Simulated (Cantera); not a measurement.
Cantera run:

```python
import numpy as np
import cantera as ct

gas_names = """
    C CF CF2 CF3 CF4 CH CHF3 CH2 CH2F2 CH3 CH3F CH4 C2 C2F2 C2F4 C2H C2HF C2H2,acetylene C2H2,vinylidene
    C2H3,vinyl C2H4 C2H5 C2H6 C3 C3H3,propargyl C3H4,allene C3H4,propyne C3H4,cyclo- C3H5,allyl
    C3H6,propylene C3H6,cyclo- C3H7,n-propyl C3H7,i-propyl C3H8 C4 C4H2 C4H4,1,3-cyclo- C4H6,butadiene
    C4H6,2-butyne C4H6,cyclo- C4H8,1-butene C4H8,cis2-buten C4H8,tr2-butene C4H8,isobutene C4H8,cyclo-
    C4H9,n-butyl C4H9,i-butyl C4H9,s-butyl C4H9,t-butyl C4H10,isobutane C4H10,n-butane C5 C5H6,1,3cyclo-
    C5H8,cyclo- C5H10,1-pentene C5H10,cyclo- C5H11,pentyl C5H11,t-pentyl C5H12,n-pentane C5H12,i-pentane
    CH3C(CH3)2CH3 C6H2 C6H5,phenyl C6H6 C6H10,cyclo- C6H12,1-hexene C6H12,cyclo- C6H13,n-hexyl
    C7H7,benzyl C7H8 C7H14,1-heptene C7H15,n-heptyl C7H16,n-heptane C8H8,styrene C8H10,ethylbenz
    C8H16,1-octene C8H17,n-octyl C8H18,isooctane C8H18,n-octane C9H19,n-nonyl C10H8,naphthale
    C10H21,n-decyl C12H9,o-bipheny C12H10,bipheny F F2 H HF H2 H2F2 H3F3 H4F4 H5F5 H6F6 H7F7
""".split()
cond_names = """
    C(gr) C6H6(L) C7H8(L) C8H18(L),n-octa
""".split()


def load(file, names, dense=False):
    # The tables refer to 1 bar. Condensed volumes are neglected.
    table = {s.name: s for s in ct.Species.list_from_file(file)}
    out = []
    for n in names:
        d = dict(table[n].input_data)
        d["thermo"] = dict(d["thermo"], **{"reference-pressure": 1e5})
        if dense:
            d["equation-of-state"] = {"model": "constant-volume", "density": "1e6 g/cm^3"}
        out.append(ct.Species.from_dict(d))
    return out


gas = ct.Solution(thermo="ideal-gas", species=load("nasa_gas.yaml", gas_names))
cond = {s.name: ct.Solution(thermo="fixed-stoichiometry", species=[s], name=s.name)
        for s in load("nasa_condensed.yaml", cond_names, dense=True)}
atoms = {
    'CH2F2': {'C': 1, 'H': 2, 'F': 2},
    'H2': {'H': 2},
}
top_T = {'C(gr)': 4500}  # K; cautious upper limits of use, not melting points


def equilibrate(T, P, feed):
    n = {}
    for name, mol in feed.items():
        for a, k in atoms[name].items():
            n[a] = n.get(a, 0.0) + k * mol
    gas.TPX = T, P, n
    mass = sum(n.values()) * gas.mean_molecular_weight
    gas.equilibrate("TP")
    valid = [c for c in cond.values() if c.min_temp <= T <= top_T.get(c.name, c.max_temp)]
    mix = ct.Mixture([(gas, mass / gas.mean_molecular_weight)] + [(c, 0.0) for c in valid])
    mix.T, mix.P = T, P
    mix.equilibrate("TP", solver="vcs", rtol=1e-11, max_steps=5000)
    return mix


results = []
feed = {'CH2F2': 1, 'H2': 0.16}  # mol
P = 2600  # Pa
for T in [773, 973, 1173, 1373, 1573, 1773, 1973, 2173, 2373, 2573, 2773, 2973, 3173, 3373]:
    mix = equilibrate(T, P, feed)
    results.append((T, P, feed, dict(zip(mix.species_names, mix.species_moles))))
    x = sorted(zip(gas.X, gas.species_names), reverse=True)
    print(f"T = {T:g} K  P = {P:g} Pa  gas = {mix.phase_moles(0):.4g} mol")
    print("   x: " + "  ".join(f"{s} {v:.3e}" for v, s in x if v > 0.001))
    print("   condensed (mol): " + ("  ".join(f"{mix.phase(i).name} {mix.phase_moles(i):.4g}"
          for i in range(1, mix.n_phases) if mix.phase_moles(i) > 1e-12) or "none"))
```

It prints:

```
T = 773 K  P = 2600 Pa  gas = 2.159 mol
   x: HF 9.262e-01  H2 7.350e-02
   condensed (mol): C(gr) 0.9994
T = 973 K  P = 2600 Pa  gas = 2.16 mol
   x: HF 9.259e-01  H2 7.404e-02
   condensed (mol): C(gr) 1
T = 1173 K  P = 2600 Pa  gas = 2.16 mol
   x: HF 9.259e-01  H2 7.407e-02
   condensed (mol): C(gr) 1
T = 1373 K  P = 2600 Pa  gas = 2.16 mol
   x: HF 9.259e-01  H2 7.407e-02
   condensed (mol): C(gr) 1
T = 1573 K  P = 2600 Pa  gas = 2.16 mol
   x: HF 9.259e-01  H2 7.404e-02
   condensed (mol): C(gr) 1
T = 1773 K  P = 2600 Pa  gas = 2.161 mol
   x: HF 9.257e-01  H2 7.381e-02
   condensed (mol): C(gr) 1
T = 1973 K  P = 2600 Pa  gas = 2.162 mol
   x: HF 9.249e-01  H2 7.282e-02  H 2.258e-03
   condensed (mol): C(gr) 0.9998
T = 2173 K  P = 2600 Pa  gas = 2.169 mol
   x: HF 9.221e-01  H2 6.971e-02  H 7.902e-03
   condensed (mol): C(gr) 0.9993
T = 2373 K  P = 2600 Pa  gas = 2.184 mol
   x: HF 9.152e-01  H2 6.230e-02  H 2.162e-02
   condensed (mol): C(gr) 0.9982
T = 2573 K  P = 2600 Pa  gas = 2.215 mol
   x: HF 9.006e-01  H2 4.904e-02  H 4.717e-02  F 2.178e-03
   condensed (mol): C(gr) 0.9959
T = 2773 K  P = 2600 Pa  gas = 2.268 mol
   x: HF 8.723e-01  H 8.319e-02  H2 3.256e-02  F 8.842e-03
   condensed (mol): C(gr) 0.9856
T = 2973 K  P = 2600 Pa  gas = 2.379 mol
   x: HF 8.063e-01  H 1.260e-01  F 3.057e-02  H2 1.959e-02  C3 8.974e-03  CF 3.342e-03  C 1.504e-03  C2H 1.197e-03  C2H2,acetylene 1.126e-03
   condensed (mol): C(gr) 0.9061
T = 3173 K  P = 2600 Pa  gas = 2.778 mol
   x: HF 6.286e-01  H 1.764e-01  F 7.780e-02  C3 6.833e-02  CF 1.262e-02  H2 1.187e-02  C 9.233e-03  C2 7.184e-03  C2H 3.824e-03  C5 2.052e-03  C2H2,acetylene 1.186e-03
   condensed (mol): C(gr) 0.2671
T = 3373 K  P = 2600 Pa  gas = 3.211 mol
   x: HF 4.515e-01  H 2.495e-01  F 1.510e-01  C3 7.382e-02  C 2.585e-02  CF 1.957e-02  C2 1.424e-02  H2 8.433e-03  C2H 3.583e-03  C5 1.185e-03
   condensed (mol): none
```

Method: chemical equilibrium by Gibbs-energy minimisation in Cantera with the NASA 1993 tables (ideal gas, pure condensed phases).
